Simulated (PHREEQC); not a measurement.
Part of a PHREEQC output (ion-association model, phreeqc.dat) (species under 1e-09 mol/kgw left out):

```
Initial solution 1.

-----------------------------Solution composition------------------------------

	Elements           Molality       Moles

	Cu(2)             2.800e-04   2.800e-04
	F                 8.010e-03   8.010e-03
	S(6)              2.800e-04   2.800e-04

----------------------------Description of solution----------------------------

                                       pH  =   2.702      Charge balance
                                       pe  =   4.000
    Specific Conductance (µS/cm,  25°C)  = 876
                        Density (g/cm³)  =   0.99718
                               Volume (L)  =   1.00303
                        Activity of water  =   1.000
                 Ionic strength (mol/kgw)  =   3.135e-03
                       Mass of water (kg)  =   1.000e+00
                 Total alkalinity (eq/kg)  =  -8.010e-03
                       Temperature (°C)  =  25.00
                  Electrical balance (eq)  =   1.567e-13
 Percent error, 100*(Cat-|An|)/(Cat+|An|)  =   0.00
                               Iterations  =   9
                                  Total H  = 1.110204e+02
                                  Total O  = 5.550734e+01

----------------------------Distribution of species----------------------------

                                               Log       Log       Log    mole V
   Species          Molality    Activity  Molality  Activity     Gamma  cm³/mol

   H+              2.100e-03   1.985e-03    -2.678    -2.702    -0.025      0.00
   H2O             5.551e+01   9.998e-01     1.744    -0.000     0.000     18.07
Cu(2)         2.800e-04
   Cu+2            2.643e-04   2.085e-04    -3.578    -3.681    -0.103    -26.53
   CuF+            7.900e-06   7.432e-06    -5.102    -5.129    -0.027     (0)
   CuSO4           7.835e-06   7.841e-06    -5.106    -5.106     0.000     13.09
   CuOH+           1.117e-09   1.050e-09    -8.952    -8.979    -0.027     (0)
F             8.010e-03
   HF              5.826e-03   5.830e-03    -2.235    -2.234     0.000     12.50
   F-              2.083e-03   1.959e-03    -2.681    -2.708    -0.027     -1.29
   HF2-            4.657e-05   4.381e-05    -4.332    -4.358    -0.027     22.08
   CuF+            7.900e-06   7.432e-06    -5.102    -5.129    -0.027     (0)
S(6)          2.800e-04
   SO4-2           2.344e-04   1.842e-04    -3.630    -3.735    -0.105     14.60
   HSO4-           3.778e-05   3.554e-05    -4.423    -4.449    -0.027     40.30
   CuSO4           7.835e-06   7.841e-06    -5.106    -5.106     0.000     13.09

------------------------------Saturation indices-------------------------------

  Phase               SI** log IAP   log K(298 K,   1 atm)

  H2(g)           -13.45    -16.55   -3.10  H2
  H2O(g)           -1.50     -0.00    1.50  H2O
  O2(g)           -56.38    -59.27   -2.89  O2

**For a gas, SI = log10(fugacity). Fugacity = pressure * phi / 1 atm.
  For ideal gases, phi = 1.
```

Task: What share of the Cu does its main species hold, and what mean charge does dissolved Cu carry?

Result: Cu+2 holds 94 % of the Cu; over all its species the charge per Cu is 1.92.

No solid was allowed to form. Rows of some solids may be left out of the saturation table. The pe isn't typed and stays at its default of 4, so the indices of metals, sulfur and redox gases mean little.
